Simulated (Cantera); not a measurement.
Standard-state values (1 bar) from the NASA 1993 polynomials, evaluated with Cantera. Values are per mole of reaction as written; species without (g) are pure solids or liquids, kept so even where they would boil at 1 bar.

O₂(g) + 2 Ti₄O₇ = 8 TiO₂, with ΔH° = -748.9 kJ and ΔS° = -200.3 J/K at 300 K.

Problem. How far is the shortcut ΔG° ≈ ΔH°(300 K) − T·ΔS°(300 K) from the full temperature-dependent value at 750, 825, 900, 975, 1050, 1125, 1200, 1275, 1350, 1425 K?

Solution. 
```tsv
T (K)	shortcut (kJ)	full (kJ)	difference (kJ)	difference in log10 K
750	-598.7	-596.7	-2.1	0.14
825	-583.7	-580.8	-2.9	0.18
900	-568.7	-564.8	-3.9	0.22
975	-553.7	-548.7	-5.0	0.27
1050	-538.7	-532.4	-6.3	0.31
1125	-523.7	-516.0	-7.7	0.36
1200	-508.6	-499.4	-9.2	0.40
1275	-493.6	-482.7	-10.9	0.45
1350	-478.6	-465.9	-12.7	0.49
1425	-463.6	-448.9	-14.7	0.54
```
The shortcut ignores the heat-capacity change of the reaction.
